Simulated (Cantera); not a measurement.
A Cantera script and what it prints.

```python
import numpy as np
import cantera as ct

gas_names = """
    C CCL CCL2 CCL3 CCL4 CH CHCL CHCL3 CH2 CH2CL2 CH3 CH3CL CH4 C2 C2CL2 C2CL4 C2CL6 C2H C2HCL
    C2H2,acetylene C2H2,vinylidene C2H3,vinyl C2H4 C2H5 C2H6 C3 C3H3,propargyl C3H4,allene C3H4,propyne
    C3H4,cyclo- C3H5,allyl C3H6,propylene C3H6,cyclo- C3H7,n-propyl C3H7,i-propyl C3H8 C4 C4H2
    C4H4,1,3-cyclo- C4H6,butadiene C4H6,2-butyne C4H6,cyclo- C4H8,1-butene C4H8,cis2-buten
    C4H8,tr2-butene C4H8,isobutene C4H8,cyclo- C4H9,n-butyl C4H9,i-butyl C4H9,s-butyl C4H9,t-butyl
    C4H10,isobutane C4H10,n-butane C5 C5H6,1,3cyclo- C5H8,cyclo- C5H10,1-pentene C5H10,cyclo-
    C5H11,pentyl C5H11,t-pentyl C5H12,n-pentane C5H12,i-pentane CH3C(CH3)2CH3 C6H2 C6H5,phenyl C6H6
    C6H10,cyclo- C6H12,1-hexene C6H12,cyclo- C6H13,n-hexyl C7H7,benzyl C7H8 C7H14,1-heptene
    C7H15,n-heptyl C7H16,n-heptane C8H8,styrene C8H10,ethylbenz C8H16,1-octene C8H17,n-octyl
    C8H18,isooctane C8H18,n-octane C9H19,n-nonyl C10H8,naphthale C10H21,n-decyl C12H9,o-bipheny
    C12H10,bipheny CL CL2 H HCL H2 Si SiC SiC2 SiC4H12 SiCL SiCL2 SiCL3 SiCL4 SiH SiHCL3 SiH2 SiH2CL2
    SiH3 SiH3CL SiH4 Si2 Si2C Si3
""".split()
cond_names = """
    C(gr) C6H6(L) C7H8(L) C8H18(L),n-octa Si(cr) Si(L) SiC(b)
""".split()


def load(file, names, dense=False):
    # The tables refer to 1 bar. Condensed volumes are neglected.
    table = {s.name: s for s in ct.Species.list_from_file(file)}
    out = []
    for n in names:
        d = dict(table[n].input_data)
        d["thermo"] = dict(d["thermo"], **{"reference-pressure": 1e5})
        if dense:
            d["equation-of-state"] = {"model": "constant-volume", "density": "1e6 g/cm^3"}
        out.append(ct.Species.from_dict(d))
    return out


gas = ct.Solution(thermo="ideal-gas", species=load("nasa_gas.yaml", gas_names))
cond = {s.name: ct.Solution(thermo="fixed-stoichiometry", species=[s], name=s.name)
        for s in load("nasa_condensed.yaml", cond_names, dense=True)}
atoms = {
    'SiCl4': {'Si': 1, 'CL': 4},
    'C2H2': {'C': 2, 'H': 2},
    'H2': {'H': 2},
}
top_T = {'C(gr)': 4500, 'SiC(b)': 3050}  # K; cautious upper limits of use, not melting points


def equilibrate(T, P, feed):
    n = {}
    for name, mol in feed.items():
        for a, k in atoms[name].items():
            n[a] = n.get(a, 0.0) + k * mol
    gas.TPX = T, P, n
    mass = sum(n.values()) * gas.mean_molecular_weight
    gas.equilibrate("TP")
    valid = [c for c in cond.values() if c.min_temp <= T <= top_T.get(c.name, c.max_temp)]
    mix = ct.Mixture([(gas, mass / gas.mean_molecular_weight)] + [(c, 0.0) for c in valid])
    mix.T, mix.P = T, P
    mix.equilibrate("TP", solver="vcs", rtol=1e-11, max_steps=5000)
    return mix


results = []
feed = {'SiCl4': 1, 'C2H2': 1.4, 'H2': 260}  # mol
T = 1850  # K
P = 10000  # Pa
mix = equilibrate(T, P, feed)
results.append((T, P, feed, dict(zip(mix.species_names, mix.species_moles))))
print(gas.report(threshold=1e-05))
for i in range(1, mix.n_phases):
    print(f"{mix.phase(i).name:16s} {mix.phase_moles(i):12.5e} mol")
```

Result:

```
       temperature   1850 K
          pressure   10000 Pa
           density   0.0016544 kg/m^3
  mean mol. weight   2.5447 kg/kmol
   phase of matter   gas

                          1 kg             1 kmol
                     ---------------   ---------------
          enthalpy        1.8447e+07        4.6942e+07  J
   internal energy        1.2402e+07         3.156e+07  J
           entropy             81191        2.0661e+05  J/K
    Gibbs function       -1.3176e+08       -3.3528e+08  J
 heat capacity c_p             13241             33695  J/K
 heat capacity c_v            9974.1             25381  J/K

                      mass frac. Y      mole frac. X     chem. pot. / RT
                     ---------------   ---------------   ---------------
               CH4        0.00039868        6.3237e-05           -45.711
    C2H2,acetylene         0.0026303        0.00025706           -26.758
                CL        0.00027492        1.9735e-05           -27.776
                 H        0.00066899         0.0016889           -10.777
               HCL           0.21653          0.015113           -38.553
                H2           0.77863           0.98283           -21.555
             SiCL2        0.00078557        2.0195e-05           -64.488
     [ +102 minor]        8.1211e-05        7.2056e-06

C(gr)             1.65345e+00 mol
Si(L)             0.00000e+00 mol
SiC(b)            9.93477e-01 mol
```

Equilibrium computed with Cantera from the NASA thermochemical tables; the gas is ideal and each condensed phase is pure.
